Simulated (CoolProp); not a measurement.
The fluid at 298.15 K and 0.279 MPa is throttled through a valve to 0.0917 MPa with no heat exchange. The same conditions are run with several fluids, on thermodynamics alone (safety and materials aside).

The numbers come from the reference Helmholtz-energy equation of state of each fluid (R227EA: Lemmon 2016; R1132(E): Akasaka 2024; R410A: Lemmon 2003; R1234ze(E): Thol 2016; ethane: Bücker 2006) in CoolProp. Blends and air are pseudo-pure fits.

```
fluid       temperature change (K)  final density (kg/m³)
----------  ----------------------  ---------------------
R227EA                        -3.6                   6.54
R1132(E)                      -3.0                   2.42
R410A                         -3.9                   2.75
R1234ze(E)                    -4.0                   4.37
ethane                        -2.1                   1.13
```
